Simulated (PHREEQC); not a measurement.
**Metal-bearing waste water**

Consider water at 25 °C with 0.0092 mol/kgw MnSO4, 0.0056 mol/kgw NiCl2 and 0.13 mol/kgw H2SO4. Closed to the air; pH follows from the charge balance.

Equilibrium calculation in PHREEQC: ion-association model, wateq4f.dat.

Each row changes one thing in this solution. This is a speciation only: nothing precipitates in the calculation.

```json
[
 {"case": "as made", "pH": "0.93", "ionic strength (mol/kgw)": "0.205", "HSO4- (mol/kgw)": "0.111", "SO4-2 (mol/kgw)": "0.0241", "Ni+2 (mol/kgw)": "0.00397", "NiSO4 (mol/kgw)": "0.00159", "SI of Morenosite (NiSO4:7H2O)": "-2.72"},
 {"case": "temperature from 25 to 50 °C", "pH": "0.95", "ionic strength (mol/kgw)": "0.189", "HSO4- (mol/kgw)": "0.120", "SO4-2 (mol/kgw)": "0.0156", "Ni+2 (mol/kgw)": "0.00428", "NiSO4 (mol/kgw)": "0.00128", "SI of Morenosite (NiSO4:7H2O)": "-3.07"},
 {"case": "MnSO4 left out", "pH": "0.91", "ionic strength (mol/kgw)": "0.187", "HSO4- (mol/kgw)": "0.107", "SO4-2 (mol/kgw)": "0.0219", "Ni+2 (mol/kgw)": "0.00402", "NiSO4 (mol/kgw)": "0.00155", "SI of Morenosite (NiSO4:7H2O)": "-2.74"},
 {"case": "H2SO4 from 0.13 to 0.026 mol/kgw", "pH": "1.55", "ionic strength (mol/kgw)": "0.0785", "HSO4- (mol/kgw)": "0.0181", "SO4-2 (mol/kgw)": "0.0129", "Ni+2 (mol/kgw)": "0.00397", "NiSO4 (mol/kgw)": "0.00159", "SI of Morenosite (NiSO4:7H2O)": "-2.73"},
 {"case": "temperature from 25 to 90 °C", "pH": "0.99", "ionic strength (mol/kgw)": "0.173", "HSO4- (mol/kgw)": "0.130", "SO4-2 (mol/kgw)": "0.00647", "Ni+2 (mol/kgw)": "0.00489", "NiSO4 (mol/kgw)": "0.000675", "SI of Morenosite (NiSO4:7H2O)": "-3.68"},
 {"case": "0.0027 mol/kgw LiI added", "pH": "0.93", "ionic strength (mol/kgw)": "0.208", "HSO4- (mol/kgw)": "0.111", "SO4-2 (mol/kgw)": "0.0242", "Ni+2 (mol/kgw)": "0.00398", "NiSO4 (mol/kgw)": "0.00159", "SI of Morenosite (NiSO4:7H2O)": "-2.72"}
]
```

Away from 25 °C the constants follow the database's enthalpies or fits; those with neither stay at their 25 °C values.
